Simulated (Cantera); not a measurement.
An isothermal, constant-pressure homogeneous reactor starts with C₂H₆ : O₂ : N₂ = 0.036 : 0.0078 : 1 (molar parts), equivalence ratio 16, at 1375 K and 440000 Pa.

Detailed kinetics in Cantera: GRI-Mech 3.0 (53 species, 325 reactions). GRI-Mech 3.0 stops at C3 and has no aromatics, soot or wall deposition, so with more carbon than oxygen in the feed, carbon stays in small species such as C2H2 where larger ones or solid carbon would form.

Question: Predict: x(C₂H₆) at 2.00 s; x(CH₂O) at 2.00 s; x(CO) at 2.00 s; x(CH₄) at 2.00 s.

Answer: 
- x(C₂H₆) at 2.00 s = 1.42e-5 (gas-phase equilibrium 6.12e-6)
- x(CH₂O) at 2.00 s = 3.65e-9 (gas-phase equilibrium 1.47e-9)
- x(CO) at 2.00 s = 0.00903 (gas-phase equilibrium 0.0141)
- x(CH₄) at 2.00 s = 0.0118 (gas-phase equilibrium 0.0127)
